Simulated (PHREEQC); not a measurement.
Consider water at 25 °C with 0.0092 mol/kgw CaCl2, 0.085 mol/kgw Na2HPO4 and 7.2e-06 mol/kgw H4SiO4. Closed to the air; pH follows from the charge balance.

Computed with PHREEQC (ion-association model, phreeqc.dat).

Q: Give the saturation index SI = log(IAP/K) of Halite (NaCl), SiO2(a) (SiO2), before anything precipitates. Which could form?

A: Halite -4.37; SiO2(a) -2.42. All of them are undersaturated. (pH 8.20.)

A positive SI says that a solid can form, not how fast.
